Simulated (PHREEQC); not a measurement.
**Acid mine or pickling water: an equilibrium model**

Model water analysis in mg/L, 25 °C, pH 2.27, pe 12.5:

```tsv
constituent	mg/L
Na	1250
K	207
Ca	99.8
Mg	204
Cl	1940
S(6) as SO4	3270
Fe(3)	63.1
Ba	2.75
Br	15.4
Cu(2)	16.6
Zn	36.1
```

Valence states are taken as typed.

Model: ion-association model, phreeqc.dat, run in PHREEQC.

**Question.** Give the saturation index SI = log(IAP/K) of Jarosite-K (KFe3(SO4)2(OH)6), Barite (BaSO4), Goethite (FeOOH), Sylvite (KCl), Gypsum (CaSO4:2H2O), Halite (NaCl), before anything precipitates. Which could form?

**Answer.** Jarosite-K +0.88; Barite +2.20; Goethite +2.72; Sylvite -4.70; Gypsum -0.76; Halite -4.34. Supersaturated: Jarosite-K, Barite, Goethite. (pH 2.27.)

A positive SI says that a solid can form, not how fast.
